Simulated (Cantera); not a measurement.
A Cantera script and what it prints.

```python
import numpy as np
import cantera as ct

gas_names = """
    C CCL CCLF3 CCL2 CCL2F2 CCL3 CCL3F CCL4 CF CF2 CF3 CF4 CH CHCL CHCLF2 CHCL2F CHCL3 CHF3 CH2 CH2CLF
    CH2CL2 CH2F2 CH3 CH3CL CH3F CH4 C2 C2CL2 C2CL4 C2CL6 C2F2 C2F4 C2H C2HCL C2HF C2H2,acetylene
    C2H2,vinylidene C2H3,vinyl C2H4 C2H5 C2H6 C3 C3H3,propargyl C3H4,allene C3H4,propyne C3H4,cyclo-
    C3H5,allyl C3H6,propylene C3H6,cyclo- C3H7,n-propyl C3H7,i-propyl C3H8 C4 C4H2 C4H4,1,3-cyclo-
    C4H6,butadiene C4H6,2-butyne C4H6,cyclo- C4H8,1-butene C4H8,cis2-buten C4H8,tr2-butene
    C4H8,isobutene C4H8,cyclo- C4H9,n-butyl C4H9,i-butyl C4H9,s-butyl C4H9,t-butyl C4H10,isobutane
    C4H10,n-butane C5 C5H6,1,3cyclo- C5H8,cyclo- C5H10,1-pentene C5H10,cyclo- C5H11,pentyl
    C5H11,t-pentyl C5H12,n-pentane C5H12,i-pentane CH3C(CH3)2CH3 C6H2 C6H5,phenyl C6H6 C6H10,cyclo-
    C6H12,1-hexene C6H12,cyclo- C6H13,n-hexyl C7H7,benzyl C7H8 C7H14,1-heptene C7H15,n-heptyl
    C7H16,n-heptane C8H8,styrene C8H10,ethylbenz C8H16,1-octene C8H17,n-octyl C8H18,isooctane
    C8H18,n-octane C9H19,n-nonyl C10H8,naphthale C10H21,n-decyl C12H9,o-bipheny C12H10,bipheny CL CLF
    CLF3 CL2 F F2 H HCL HF H2 H2F2 H3F3 H4F4 H5F5 H6F6 H7F7
""".split()
cond_names = """
    C(gr) C6H6(L) C7H8(L) C8H18(L),n-octa
""".split()


def load(file, names, dense=False):
    # The tables refer to 1 bar. Condensed volumes are neglected.
    table = {s.name: s for s in ct.Species.list_from_file(file)}
    out = []
    for n in names:
        d = dict(table[n].input_data)
        d["thermo"] = dict(d["thermo"], **{"reference-pressure": 1e5})
        if dense:
            d["equation-of-state"] = {"model": "constant-volume", "density": "1e6 g/cm^3"}
        out.append(ct.Species.from_dict(d))
    return out


gas = ct.Solution(thermo="ideal-gas", species=load("nasa_gas.yaml", gas_names))
cond = {s.name: ct.Solution(thermo="fixed-stoichiometry", species=[s], name=s.name)
        for s in load("nasa_condensed.yaml", cond_names, dense=True)}
atoms = {
    'CH3F': {'C': 1, 'H': 3, 'F': 1},
    'HCl': {'H': 1, 'CL': 1},
}
top_T = {'C(gr)': 4500}  # K; cautious upper limits of use, not melting points


def equilibrate(T, P, feed):
    n = {}
    for name, mol in feed.items():
        for a, k in atoms[name].items():
            n[a] = n.get(a, 0.0) + k * mol
    gas.TPX = T, P, n
    mass = sum(n.values()) * gas.mean_molecular_weight
    gas.equilibrate("TP")
    valid = [c for c in cond.values() if c.min_temp <= T <= top_T.get(c.name, c.max_temp)]
    mix = ct.Mixture([(gas, mass / gas.mean_molecular_weight)] + [(c, 0.0) for c in valid])
    mix.T, mix.P = T, P
    mix.equilibrate("TP", solver="vcs", rtol=1e-11, max_steps=5000)
    return mix


results = []
T = 1998.15  # K
P = 13332.2  # Pa
for m in [0.081, 0.11, 0.16, 0.22, 0.3, 0.42, 0.59, 0.81, 1.1]:
    feed = {'CH3F': 1, 'HCl': m}  # mol
    mix = equilibrate(T, P, feed)
    results.append((T, P, feed, dict(zip(mix.species_names, mix.species_moles))))
    x = sorted(zip(gas.X, gas.species_names), reverse=True)
    print(f"T = {T:g} K  P = {P:g} Pa  n(HCl) = {m:g} mol  gas = {mix.phase_moles(0):.4g} mol")
    print("   x: " + "  ".join(f"{s} {v:.3e}" for v, s in x if v > 1e-05))
    print("   condensed (mol): " + ("  ".join(f"{mix.phase(i).name} {mix.phase_moles(i):.4g}"
          for i in range(1, mix.n_phases) if mix.phase_moles(i) > 1e-12) or "none"))
```

Output:

```
T = 1998.15 K  P = 13332.2 Pa  n(HCl) = 0.081 mol  gas = 2.084 mol
   x: HF 4.798e-01  H2 4.780e-01  HCL 3.868e-02  H 3.040e-03  C2H2,acetylene 3.627e-04  CL 1.833e-04  CH4 1.299e-05
   condensed (mol): C(gr) 0.9985
T = 1998.15 K  P = 13332.2 Pa  n(HCl) = 0.11 mol  gas = 2.113 mol
   x: HF 4.732e-01  H2 4.714e-01  HCL 5.180e-02  H 3.019e-03  C2H2,acetylene 3.577e-04  CL 2.472e-04  CH4 1.264e-05
   condensed (mol): C(gr) 0.9985
T = 1998.15 K  P = 13332.2 Pa  n(HCl) = 0.16 mol  gas = 2.164 mol
   x: HF 4.622e-01  H2 4.605e-01  HCL 7.360e-02  H 2.984e-03  CL 3.553e-04  C2H2,acetylene 3.494e-04  CH4 1.206e-05
   condensed (mol): C(gr) 0.9985
T = 1998.15 K  P = 13332.2 Pa  n(HCl) = 0.22 mol  gas = 2.224 mol
   x: HF 4.497e-01  H2 4.481e-01  HCL 9.845e-02  H 2.944e-03  CL 4.818e-04  C2H2,acetylene 3.400e-04  CH4 1.142e-05
   condensed (mol): C(gr) 0.9985
T = 1998.15 K  P = 13332.2 Pa  n(HCl) = 0.3 mol  gas = 2.304 mol
   x: HF 4.340e-01  H2 4.325e-01  HCL 1.296e-01  H 2.892e-03  CL 6.454e-04  C2H2,acetylene 3.282e-04  CH4 1.064e-05
   condensed (mol): C(gr) 0.9985
T = 1998.15 K  P = 13332.2 Pa  n(HCl) = 0.42 mol  gas = 2.424 mol
   x: HF 4.125e-01  H2 4.112e-01  HCL 1.724e-01  H 2.820e-03  CL 8.806e-04  C2H2,acetylene 3.120e-04
   condensed (mol): C(gr) 0.9985
T = 1998.15 K  P = 13332.2 Pa  n(HCl) = 0.59 mol  gas = 2.595 mol
   x: HF 3.853e-01  H2 3.843e-01  HCL 2.262e-01  H 2.726e-03  CL 1.195e-03  C2H2,acetylene 2.916e-04
   condensed (mol): C(gr) 0.9985
T = 1998.15 K  P = 13332.2 Pa  n(HCl) = 0.81 mol  gas = 2.816 mol
   x: HF 3.551e-01  H2 3.543e-01  HCL 2.861e-01  H 2.618e-03  CL 1.575e-03  C2H2,acetylene 2.689e-04
   condensed (mol): C(gr) 0.9985
T = 1998.15 K  P = 13332.2 Pa  n(HCl) = 1.1 mol  gas = 3.107 mol
   x: HCL 3.520e-01  HF 3.219e-01  H2 3.214e-01  H 2.493e-03  CL 2.034e-03  C2H2,acetylene 2.439e-04
   condensed (mol): C(gr) 0.9985
```

These are equilibrium values from Cantera (NASA tables, ideal gas, pure condensed phases), not measurements of a reactor.
